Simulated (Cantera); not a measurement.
A Cantera script and what it prints.

```python
import numpy as np
import cantera as ct

gas_names = """
    CL CLO CL2 H HCL HOCL HO2 H2 H2O H2O2 O OH O2 O3 Si SiCL SiCL2 SiCL3 SiCL4 SiH SiHCL3 SiH2 SiH2CL2
    SiH3 SiH3CL SiH4 SiO SiO2 Si2 Si3
""".split()
cond_names = """
    H2O(s) H2O(L) Si(cr) Si(L) SiO2(Lqz) SiO2(hqz) SiO2(L)
""".split()


# ... load() reads the species with a 1 bar reference pressure and builds the phases ...
atoms = {
    'SiO2': {'Si': 1, 'O': 2},
    'SiCl4': {'Si': 1, 'CL': 4},
    'H2': {'H': 2},
}
top_T = {}  # K; cautious upper limits of use, not melting points


# ... equilibrate(T, P, feed) seeds the gas with the atoms and calls Mixture.equilibrate('TP', solver="vcs", rtol=1e-11, max_steps=5000) ...
results = []
feed = {'SiO2': 1, 'SiCl4': 1, 'H2': 16}  # mol
for P in [1, 3.2, 10, 32, 100, 320, 1000, 3200, 10000, 32000, 100000]:
    for T in [798, 898, 998, 1098, 1198, 1298, 1398, 1498, 1598, 1698, 1798, 1898]:
        mix = equilibrate(T, P, feed)
        results.append((T, P, feed, dict(zip(mix.species_names, mix.species_moles))))

for T, P, feed, n in results:
    print(f"{T:7g} {P:10.4g}  " + (" + ".join(c for c in cond_names if n.get(c, 0) > 1e-12) or "gas only"))
```

It prints:

```
    798          1  Si(cr) + SiO2(Lqz)
    898          1  Si(cr) + SiO2(hqz)
    998          1  Si(cr) + SiO2(hqz)
   1098          1  Si(cr) + SiO2(hqz)
   1198          1  SiO2(hqz)
   1298          1  SiO2(hqz)
   1398          1  gas only
   1498          1  gas only
   1598          1  gas only
   1698          1  gas only
   1798          1  gas only
   1898          1  gas only
    798        3.2  Si(cr) + SiO2(Lqz)
    898        3.2  Si(cr) + SiO2(hqz)
    998        3.2  Si(cr) + SiO2(hqz)
   1098        3.2  Si(cr) + SiO2(hqz)
   1198        3.2  Si(cr) + SiO2(hqz)
   1298        3.2  SiO2(hqz)
   1398        3.2  SiO2(hqz)
   1498        3.2  gas only
   1598        3.2  gas only
   1698        3.2  gas only
   1798        3.2  gas only
   1898        3.2  gas only
    798         10  Si(cr) + SiO2(Lqz)
    898         10  Si(cr) + SiO2(hqz)
    998         10  Si(cr) + SiO2(hqz)
   1098         10  Si(cr) + SiO2(hqz)
   1198         10  Si(cr) + SiO2(hqz)
   1298         10  SiO2(hqz)
   1398         10  SiO2(hqz)
   1498         10  gas only
   1598         10  gas only
   1698         10  gas only
   1798         10  gas only
   1898         10  gas only
    798         32  Si(cr) + SiO2(Lqz)
    898         32  Si(cr) + SiO2(hqz)
    998         32  Si(cr) + SiO2(hqz)
   1098         32  Si(cr) + SiO2(hqz)
   1198         32  Si(cr) + SiO2(hqz)
   1298         32  SiO2(hqz)
   1398         32  SiO2(hqz)
   1498         32  SiO2(hqz)
   1598         32  gas only
   1698         32  gas only
   1798         32  gas only
   1898         32  gas only
    798        100  SiO2(Lqz)
    898        100  Si(cr) + SiO2(hqz)
    998        100  Si(cr) + SiO2(hqz)
   1098        100  Si(cr) + SiO2(hqz)
   1198        100  Si(cr) + SiO2(hqz)
   1298        100  Si(cr) + SiO2(hqz)
   1398        100  SiO2(hqz)
   1498        100  SiO2(hqz)
   1598        100  SiO2(hqz)
   1698        100  gas only
   1798        100  gas only
   1898        100  gas only
    798        320  SiO2(Lqz)
    898        320  Si(cr) + SiO2(hqz)
    998        320  Si(cr) + SiO2(hqz)
   1098        320  Si(cr) + SiO2(hqz)
   1198        320  Si(cr) + SiO2(hqz)
   1298        320  Si(cr) + SiO2(hqz)
   1398        320  SiO2(hqz)
   1498        320  SiO2(hqz)
   1598        320  SiO2(hqz)
   1698        320  gas only
   1798        320  gas only
   1898        320  gas only
    798       1000  SiO2(Lqz)
    898       1000  SiO2(hqz)
    998       1000  Si(cr) + SiO2(hqz)
   1098       1000  Si(cr) + SiO2(hqz)
   1198       1000  Si(cr) + SiO2(hqz)
   1298       1000  Si(cr) + SiO2(hqz)
   1398       1000  Si(cr) + SiO2(hqz)
   1498       1000  SiO2(hqz)
   1598       1000  SiO2(hqz)
   1698       1000  SiO2(L)
   1798       1000  gas only
   1898       1000  gas only
    798       3200  SiO2(Lqz)
    898       3200  SiO2(hqz)
    998       3200  Si(cr) + SiO2(hqz)
   1098       3200  Si(cr) + SiO2(hqz)
   1198       3200  Si(cr) + SiO2(hqz)
   1298       3200  Si(cr) + SiO2(hqz)
   1398       3200  Si(cr) + SiO2(hqz)
   1498       3200  SiO2(hqz)
   1598       3200  SiO2(hqz)
   1698       3200  SiO2(L)
   1798       3200  SiO2(L)
   1898       3200  gas only
    798      1e+04  SiO2(Lqz)
    898      1e+04  SiO2(hqz)
    998      1e+04  SiO2(hqz)
   1098      1e+04  Si(cr) + SiO2(hqz)
   1198      1e+04  Si(cr) + SiO2(hqz)
   1298      1e+04  Si(cr) + SiO2(hqz)
   1398      1e+04  Si(cr) + SiO2(hqz)
   1498      1e+04  Si(cr) + SiO2(hqz)
   1598      1e+04  SiO2(hqz)
   1698      1e+04  SiO2(L)
   1798      1e+04  SiO2(L)
   1898      1e+04  SiO2(L)
    798    3.2e+04  SiO2(Lqz)
    898    3.2e+04  SiO2(hqz)
    998    3.2e+04  SiO2(hqz)
   1098    3.2e+04  SiO2(hqz)
   1198    3.2e+04  Si(cr) + SiO2(hqz)
   1298    3.2e+04  Si(cr) + SiO2(hqz)
   1398    3.2e+04  Si(cr) + SiO2(hqz)
   1498    3.2e+04  Si(cr) + SiO2(hqz)
   1598    3.2e+04  SiO2(hqz)
   1698    3.2e+04  SiO2(L)
   1798    3.2e+04  SiO2(L)
   1898    3.2e+04  SiO2(L)
    798      1e+05  SiO2(Lqz)
    898      1e+05  SiO2(hqz)
    998      1e+05  SiO2(hqz)
   1098      1e+05  SiO2(hqz)
   1198      1e+05  SiO2(hqz)
   1298      1e+05  Si(cr) + SiO2(hqz)
   1398      1e+05  Si(cr) + SiO2(hqz)
   1498      1e+05  Si(cr) + SiO2(hqz)
   1598      1e+05  Si(cr) + SiO2(hqz)
   1698      1e+05  SiO2(L)
   1798      1e+05  SiO2(L)
   1898      1e+05  SiO2(L)
```

Equilibrium computed with Cantera from the NASA thermochemical tables; the gas is ideal and each condensed phase is pure. Mutual solubility and eutectic melting of coexisting phases are not modelled. The tables' values for SiCl3 are old estimates. The tables hold silica as quartz up to 1696 K and as liquid above; real silica turns to tridymite and cristobalite and melts near 1996 K.
